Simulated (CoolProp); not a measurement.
The fluid at 309.82 K and 0.636 MPa is compressed adiabatically to 4.49 MPa with isentropic efficiency 0.7. The same conditions are run with several fluids, on thermodynamics alone (safety and materials aside).

The numbers come from the reference Helmholtz-energy equation of state of each fluid (CF4 (R14): Platzer 1990; R13: Platzer 1990; R404A: Lemmon 2003; R1123: Akasaka 2020; R143a: Lemmon and Jacobsen 2000) in CoolProp. The equations of Platzer and Polt are older, rougher fits. Blends and air are pseudo-pure fits.

```csv
fluid,work (kJ/kg),final temperature (K),final phase,final density (kg/m³)
CF4 (R14),90.7,432.7,supercritical,112
R13,70.9,426.1,supercritical,149
R404A,66.7,407.2,supercritical,176
R1123,87.7,422.9,gas,123
R143a,78.3,413.1,supercritical,147
```
